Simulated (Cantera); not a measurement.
**Adiabatic ignition**

An adiabatic, constant-pressure homogeneous reactor starts with C2H4 : O2 : N2 = 1 : 7.5 : 28.2 (molar parts), equivalence ratio 0.40, at 1275 K and 10.9 atm.

Computed with Cantera and GRI-Mech 3.0 (53 species, 325 reactions). GRI-Mech 3.0 was tuned for natural gas; its chemistry of ethylene as a main component is partial and can be far from experiment.

| t (s) | T (K) | x C2H4 | x O2 | x CH2CO | x CO2 | x H2 |
|---|---|---|---|---|---|---|
| 2.00e-6 | 1275 | 0.0272 | 0.204 | 1.91e-11 | <1e-12 | 9.40e-9 |
| 4.78e-6 | 1275 | 0.0272 | 0.204 | 6.88e-11 | <1e-12 | 2.25e-8 |
| 1.14e-5 | 1275 | 0.0272 | 0.204 | 2.45e-10 | <1e-12 | 5.38e-8 |
| 2.74e-5 | 1275 | 0.0272 | 0.204 | 1.16e-9 | <1e-12 | 1.29e-7 |
| 6.54e-5 | 1275 | 0.0272 | 0.204 | 1.25e-8 | <1e-12 | 3.10e-7 |
| 0.000156 | 1275 | 0.0272 | 0.204 | 2.44e-6 | 5.91e-10 | 1.22e-6 |
| 0.000374 | 2220 | <1e-12 | 0.122 | <1e-12 | 0.0541 | 6.00e-5 |
| 0.000894 | 2220 | <1e-12 | 0.122 | <1e-12 | 0.0541 | 6.00e-5 |
| 0.00214 | 2220 | <1e-12 | 0.122 | <1e-12 | 0.0541 | 5.99e-5 |
| 0.00511 | 2219 | <1e-12 | 0.122 | <1e-12 | 0.0541 | 5.96e-5 |
| 0.0122 | 2217 | <1e-12 | 0.121 | <1e-12 | 0.0541 | 5.90e-5 |
| 0.0292 | 2213 | <1e-12 | 0.120 | <1e-12 | 0.0541 | 5.77e-5 |
| 0.0699 | 2206 | <1e-12 | 0.119 | <1e-12 | 0.0542 | 5.58e-5 |
| 0.167 | 2201 | <1e-12 | 0.118 | <1e-12 | 0.0542 | 5.43e-5 |
| 0.400 | 2200 | <1e-12 | 0.117 | <1e-12 | 0.0542 | 5.40e-5 |
x: mole fraction; the columns are a selection and need not sum to one.

| Property | Result |
|---|---|
| time of steepest temperature rise | 0.196 ms |
| temperature at 0.400 s | 2200 K |
| equilibrium temperature | 2200 K |
| x(C2H4) at 0.400 s | <1e-12 (gas-phase equilibrium <1e-12) |
| x(O2) at 0.400 s | 0.117 (gas-phase equilibrium 0.117) |
| x(CH2CO) at 0.400 s | <1e-12 (gas-phase equilibrium <1e-12) |
